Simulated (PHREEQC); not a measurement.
PHREEQC input (ion-association model, phreeqc.dat):

```
SOLUTION 1
  temp 85
  units mol/kgw
  pH 7 charge
  K 0.0081
  C(4) 0.0029
END
```

Output (species under 1e-12 mol/kgw left out):

```
Initial solution 1.

-----------------------------Solution composition------------------------------

	Elements           Molality       Moles

	C(4)              2.900e-03   2.900e-03
	K                 8.100e-03   8.100e-03

----------------------------Description of solution----------------------------

                                       pH  =  10.013      Charge balance
                                       pe  =   4.000
    Specific Conductance (µS/cm,  85°C)  = 3927
                        Density (g/cm³)  =   0.96907
                               Volume (L)  =   1.03250
                        Activity of water  =   1.000
                 Ionic strength (mol/kgw)  =   9.596e-03
                       Mass of water (kg)  =   1.000e+00
                 Total alkalinity (eq/kg)  =   8.100e-03
                       Total CO2 (mol/kg)  =   2.900e-03
                       Temperature (°C)  =  85.00
                  Electrical balance (eq)  =   2.565e-11
 Percent error, 100*(Cat-|An|)/(Cat+|An|)  =   0.00
                               Iterations  =   8
                                  Total H  = 1.110175e+02
                                  Total O  = 5.551862e+01

----------------------------Distribution of species----------------------------

                                               Log       Log       Log    mole V
   Species          Molality    Activity  Molality  Activity     Gamma  cm³/mol

   OH-             3.704e-03   3.296e-03    -2.431    -2.482    -0.051     -4.80
   H+              1.074e-10   9.714e-11    -9.969   -10.013    -0.044      0.00
   H2O             5.551e+01   9.998e-01     1.744    -0.000     0.000     18.60
C(4)          2.900e-03
   CO3-2           1.496e-03   9.614e-04    -2.825    -3.017    -0.192     -9.79
   HCO3-           1.404e-03   1.257e-03    -2.853    -2.901    -0.048     25.48
   CO2             2.772e-07   2.778e-07    -6.557    -6.556     0.001     37.74
K             8.100e-03
   K+              8.100e-03   7.209e-03    -2.092    -2.142    -0.051     10.06

------------------------------Saturation indices-------------------------------

  Phase               SI** log IAP   log K(358 K,   1 atm)

  CO2(g)           -4.63     -6.56   -1.92  CO2
  H2(g)           -28.27    -31.39   -3.12  H2
  H2O(g)           -0.25     -0.00    0.25  H2O
  O2(g)           -10.37    -13.48   -3.11  O2

**For a gas, SI = log10(fugacity). Fugacity = pressure * phi / 1 atm.
  For ideal gases, phi = 1.
```

Precipitation was switched off in this run. Species that the database lacks are ignored. Constants without temperature data keep their 25 °C values here. Rows of some solids may be left out of the saturation table. The pe isn't typed and stays at its default of 4, so the indices of metals, sulfur and redox gases mean little. Solids whose constants lack an enthalpy keep their 25 °C log K in the table.
